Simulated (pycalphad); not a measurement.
An equivalent pycalphad script:

```python
from pycalphad import Database, equilibrium, calculate, variables as v
import numpy as np
db = Database('COST507.tdb')
comps = ['TI', 'SI', 'VA']
phases = ['BCC_A2', 'DIAMOND_A4', 'HCP_A3', 'LIQUID', 'SI2TI', 'SI3TI5', 'SI4TI5', 'SITI', 'SITI3']
eq = equilibrium(db, comps, phases, {v.X('SI'): 0.35, v.T: np.arange(2600, 499, -40), v.P: 101325, v.N: 1}, output=['HM', 'SM'])
```

Source of the numbers: pycalphad with the COST 507 light-alloy database (1999); pressure 1 atm. The database dates from 1999; later assessments differ in places, in temperatures and in the compounds included. Phase fractions are per mole of atoms. Diffusion is slow at the low end, where real alloys seldom reach equilibrium.

Results at three of the temperatures:

```
T = 1800.00 K, P = 101325 Pa, N = 1 mol of atoms
G = -163455 J/mol, H = -20079 J/mol, S = 79.65 J/(mol K)  (SER reference)
chemical potentials (J/mol): Ti -111786, Si -259413
phase             fraction      x(Ti)      x(Si)
SI3TI5              0.9317     0.6369     0.3631
LIQUID              0.0683     0.8292     0.1708
```

```
T = 1400.00 K, P = 101325 Pa, N = 1 mol of atoms
G = -133509 J/mol, H = -35654 J/mol, S = 69.90 J/(mol K)  (SER reference)
chemical potentials (J/mol): Ti -74744, Si -242645
phase             fraction      x(Ti)      x(Si)
SI3TI5              0.9026     0.6392     0.3608
SITI3               0.0974     0.7500     0.2500
```

```
T = 600.00 K, P = 101325 Pa, N = 1 mol of atoms
G = -86958 J/mol, H = -60603 J/mol, S = 43.93 J/(mol K)  (SER reference)
chemical potentials (J/mol): Ti -24627, Si -202716
phase             fraction      x(Ti)      x(Si)
SI3TI5              0.8009     0.6251     0.3749
SITI3               0.1991     0.7500     0.2500
```

Changes of the phase set, refined by bisection:

```json
[
 {"T (K)": "2381.3", "phases above": "liquid", "phases below": "liquid + SI3TI5"},
 {"T (K)": "1613.0", "phases above": "liquid + SI3TI5", "phases below": "bcc + SI3TI5"},
 {"T (K)": "1443.2", "phases above": "bcc + SI3TI5", "phases below": "SI3TI5 + SITI3"}
]
```

Database names, with the compositions (at.%) that they take in these runs: SI3TI5: Ti 62-64 Si 36-38; SITI3: Ti 75 Si 25.
